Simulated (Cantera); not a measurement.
A Cantera script and what it prints.

```python
import numpy as np
import cantera as ct

gas_names = """
    CHCL3 FeCL3 H
""".split()
cond_names = """
    Fe(a) Fe(c) Fe(d) Fe(L) C(gr)
""".split()


# ... load() reads the species with a 1 bar reference pressure and builds the phases ...
species = {s.name: s for s in load("nasa_gas.yaml", gas_names) + load("nasa_condensed.yaml", cond_names)}
# Each term lists the table entries of one substance; the one whose range holds T is used.
reactions = {
    'Fe + CHCl3(g) = FeCl3(g) + C + H(g)':
        [(-1, ['Fe(a)', 'Fe(c)', 'Fe(d)', 'Fe(L)']), (-1, ['CHCL3']), (1, ['FeCL3']), (1, ['C(gr)']), (1, ['H'])],
}


def pick(names, T):
    return next(species[n] for n in names if species[n].thermo.min_temp <= T <= species[n].thermo.max_temp)


results = []
for label, terms in reactions.items():
    print(label)
    print("     T/K   dH/kJ  dS/(J/K)   dG/kJ   log10 K")
    for T in [300, 1500, 1550, 1600, 1650, 1700, 1750]:
        used = [(nu, pick(names, T)) for nu, names in terms]
        dH = sum(nu * s.thermo.h(T) for nu, s in used) / 1e6
        dS = sum(nu * s.thermo.s(T) for nu, s in used) / 1e3
        dG = dH - T * dS / 1e3
        logK = -dG * 1e6 / (ct.gas_constant * T * np.log(10))
        results.append((label, T, dH, dS, dG, logK, [s.name for _, s in used]))
        print(f"{T:8g} {dH:8.1f} {dS:8.1f} {dG:8.1f} {logK:8.2f}")
```

Output:

```
Fe + CHCl3(g) = FeCl3(g) + C + H(g)
     T/K   dH/kJ  dS/(J/K)   dG/kJ   log10 K
     300     67.8    141.8     25.3    -4.40
    1500     59.8    138.4   -147.8     5.15
    1550     59.3    138.1   -154.7     5.21
    1600     58.8    137.7   -161.6     5.28
    1650     58.2    137.4   -168.5     5.33
    1700     56.7    136.5   -175.3     5.39
    1750     55.9    136.0   -182.1     5.44
```

Standard-state values (1 bar) from the NASA 1993 polynomials, evaluated with Cantera. Condensed species are held in their standard states even where they would react or evaporate.
